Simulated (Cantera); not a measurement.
Cantera run:

```python
import numpy as np
import cantera as ct

gas_names = [...]  # 123 gases of nasa_gas.yaml made of C, H, O, Si
cond_names = """
    C(gr) C6H6(L) C7H8(L) C8H18(L),n-octa H2O(s) H2O(L) Si(cr) Si(L) SiC(b) SiO2(Lqz) SiO2(hqz) SiO2(L)
""".split()


# ... load() reads the species with a 1 bar reference pressure and builds the phases ...
atoms = {
    'TEOS': {'Si': 1, 'C': 8, 'H': 20, 'O': 4},
    'CO2': {'C': 1, 'O': 2},
}
top_T = {'C(gr)': 4500, 'SiC(b)': 3050}  # K; cautious upper limits of use, not melting points


# ... equilibrate(T, P, feed) seeds the gas with the atoms and calls Mixture.equilibrate('TP', solver="vcs", rtol=1e-11, max_steps=5000) ...
results = []
P = 13332.2  # Pa
for T in [873, 923, 973, 1023, 1073, 1123, 1173, 1223, 1273, 1323]:
    for m in [0.15, 0.26, 0.44, 0.75, 1.3, 2.2, 3.7, 6.4, 11]:
        feed = {'TEOS': 1, 'CO2': m}  # mol
        mix = equilibrate(T, P, feed)
        results.append((T, P, feed, dict(zip(mix.species_names, mix.species_moles))))

for T, P, feed, n in results:
    print(f"{T:7g} {feed['CO2']:10.4g}  " + (" + ".join(c for c in cond_names if n.get(c, 0) > 1e-12) or "gas only"))
```

Output:

```
    873       0.15  C(gr) + SiO2(hqz)
    873       0.26  C(gr) + SiO2(hqz)
    873       0.44  C(gr) + SiO2(hqz)
    873       0.75  C(gr) + SiO2(hqz)
    873        1.3  C(gr) + SiO2(hqz)
    873        2.2  C(gr) + SiO2(hqz)
    873        3.7  C(gr) + SiO2(hqz)
    873        6.4  C(gr) + SiO2(hqz)
    873         11  C(gr) + SiO2(hqz)
    923       0.15  C(gr) + SiO2(hqz)
    923       0.26  C(gr) + SiO2(hqz)
    923       0.44  C(gr) + SiO2(hqz)
    923       0.75  C(gr) + SiO2(hqz)
    923        1.3  C(gr) + SiO2(hqz)
    923        2.2  C(gr) + SiO2(hqz)
    923        3.7  C(gr) + SiO2(hqz)
    923        6.4  C(gr) + SiO2(hqz)
    923         11  SiO2(hqz)
    973       0.15  C(gr) + SiO2(hqz)
    973       0.26  C(gr) + SiO2(hqz)
    973       0.44  C(gr) + SiO2(hqz)
    973       0.75  C(gr) + SiO2(hqz)
    973        1.3  C(gr) + SiO2(hqz)
    973        2.2  C(gr) + SiO2(hqz)
    973        3.7  C(gr) + SiO2(hqz)
    973        6.4  C(gr) + SiO2(hqz)
    973         11  SiO2(hqz)
   1023       0.15  C(gr) + SiO2(hqz)
   1023       0.26  C(gr) + SiO2(hqz)
   1023       0.44  C(gr) + SiO2(hqz)
   1023       0.75  C(gr) + SiO2(hqz)
   1023        1.3  C(gr) + SiO2(hqz)
   1023        2.2  C(gr) + SiO2(hqz)
   1023        3.7  C(gr) + SiO2(hqz)
   1023        6.4  C(gr) + SiO2(hqz)
   1023         11  SiO2(hqz)
   1073       0.15  C(gr) + SiO2(hqz)
   1073       0.26  C(gr) + SiO2(hqz)
   1073       0.44  C(gr) + SiO2(hqz)
   1073       0.75  C(gr) + SiO2(hqz)
   1073        1.3  C(gr) + SiO2(hqz)
   1073        2.2  C(gr) + SiO2(hqz)
   1073        3.7  C(gr) + SiO2(hqz)
   1073        6.4  SiO2(hqz)
   1073         11  SiO2(hqz)
   1123       0.15  C(gr) + SiO2(hqz)
   1123       0.26  C(gr) + SiO2(hqz)
   1123       0.44  C(gr) + SiO2(hqz)
   1123       0.75  C(gr) + SiO2(hqz)
   1123        1.3  C(gr) + SiO2(hqz)
   1123        2.2  C(gr) + SiO2(hqz)
   1123        3.7  C(gr) + SiO2(hqz)
   1123        6.4  SiO2(hqz)
   1123         11  SiO2(hqz)
   1173       0.15  C(gr) + SiO2(hqz)
   1173       0.26  C(gr) + SiO2(hqz)
   1173       0.44  C(gr) + SiO2(hqz)
   1173       0.75  C(gr) + SiO2(hqz)
   1173        1.3  C(gr) + SiO2(hqz)
   1173        2.2  C(gr) + SiO2(hqz)
   1173        3.7  C(gr) + SiO2(hqz)
   1173        6.4  SiO2(hqz)
   1173         11  SiO2(hqz)
   1223       0.15  C(gr) + SiO2(hqz)
   1223       0.26  C(gr) + SiO2(hqz)
   1223       0.44  C(gr) + SiO2(hqz)
   1223       0.75  C(gr) + SiO2(hqz)
   1223        1.3  C(gr) + SiO2(hqz)
   1223        2.2  C(gr) + SiO2(hqz)
   1223        3.7  C(gr) + SiO2(hqz)
   1223        6.4  SiO2(hqz)
   1223         11  SiO2(hqz)
   1273       0.15  C(gr) + SiO2(hqz)
   1273       0.26  C(gr) + SiO2(hqz)
   1273       0.44  C(gr) + SiO2(hqz)
   1273       0.75  C(gr) + SiO2(hqz)
   1273        1.3  C(gr) + SiO2(hqz)
   1273        2.2  C(gr) + SiO2(hqz)
   1273        3.7  C(gr) + SiO2(hqz)
   1273        6.4  SiO2(hqz)
   1273         11  SiO2(hqz)
   1323       0.15  C(gr) + SiO2(hqz)
   1323       0.26  C(gr) + SiO2(hqz)
   1323       0.44  C(gr) + SiO2(hqz)
   1323       0.75  C(gr) + SiO2(hqz)
   1323        1.3  C(gr) + SiO2(hqz)
   1323        2.2  C(gr) + SiO2(hqz)
   1323        3.7  C(gr) + SiO2(hqz)
   1323        6.4  SiO2(hqz)
   1323         11  SiO2(hqz)
```

These are equilibrium values from Cantera (NASA tables, ideal gas, pure condensed phases), not measurements of a reactor. The feed counts by its element totals alone. The tables hold silica as quartz up to 1696 K and as liquid above; real silica turns to tridymite and cristobalite and melts near 1996 K.
